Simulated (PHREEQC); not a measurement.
PHREEQC input (ion-association model, wateq4f.dat):

```
SOLUTION_SPECIES
  PO4-3 + 3H+ = H3PO4  # constants of phreeqc.dat
    -log_k 21.721
    -delta_h -10.1 kJ
SOLUTION 1
  temp 25
  units mol/kgw
  pH 7 charge
  F 0.27
  P 0.0042
  N(-3) 0.0084
END
```

Output (species under 1e-08 mol/kgw left out):

```
Initial solution 1.

-----------------------------Solution composition------------------------------

	Elements           Molality       Moles

	F                 2.700e-01   2.700e-01
	N(-3)             8.400e-03   8.400e-03
	P                 4.200e-03   4.200e-03

----------------------------Description of solution----------------------------

                                       pH  =   2.014      Charge balance
                                       pe  =   4.000
                        Activity of water  =   0.996
                 Ionic strength (mol/kgw)  =   1.928e-02
                       Mass of water (kg)  =   1.000e+00
                 Total alkalinity (eq/kg)  =  -2.658e-01
                       Temperature (°C)  =  25.00
                  Electrical balance (eq)  =  -9.338e-13
 Percent error, 100*(Cat-|An|)/(Cat+|An|)  =  -0.00
                               Iterations  =   9
                                  Total H  = 1.113202e+02
                                  Total O  = 5.552302e+01

----------------------------Distribution of species----------------------------

                                               Log       Log       Log    mole V
   Species          Molality    Activity  Molality  Activity     Gamma  cm³/mol

   H+              1.088e-02   9.689e-03    -1.964    -2.014    -0.050      0.00
   H2O             5.551e+01   9.960e-01     1.744    -0.002     0.000     18.07
F             2.700e-01
   HF              1.416e-01   1.422e-01    -0.849    -0.847     0.002     (0)
   H2F2            5.245e-02   5.268e-02    -1.280    -1.278     0.002     (0)
   F-              1.126e-02   9.785e-03    -1.948    -2.009    -0.061     (0)
   HF2-            6.144e-03   5.338e-03    -2.212    -2.273    -0.061     (0)
N(-3)         8.400e-03
   NH4+            8.400e-03   7.329e-03    -2.076    -2.135    -0.059     (0)
P             4.200e-03
   H3PO4           2.330e-03   2.340e-03    -2.633    -2.631     0.002     (0)
   H2PO4-          1.870e-03   1.641e-03    -2.728    -2.785    -0.057     (0)
   HPO4-2          1.788e-08   1.051e-08    -7.748    -7.978    -0.231     (0)

------------------------------Saturation indices-------------------------------

  Phase               SI** log IAP   log K(298 K,   1 atm)

  H2(g)           -12.03    -15.18   -3.15  H2
  H2O(g)           -1.51     -0.00    1.51  H2O
  NH3(g)          -11.14     -9.37    1.77  NH3
  O2(g)           -59.14    -62.03   -2.89  O2

**For a gas, SI = log10(fugacity). Fugacity = pressure * phi / 1 atm.
  For ideal gases, phi = 1.
```

No solid was allowed to form. wateq4f.dat counts part of the HF as a dimer, H2F2, which phreeqc.dat doesn't know; its constant is uncertain. H3PO4, which wateq4f.dat lacks, is added to it with the constant of phreeqc.dat. Rows of some solids may be left out of the saturation table. The pe isn't typed and stays at its default of 4, so the indices of metals, sulfur and redox gases mean little.
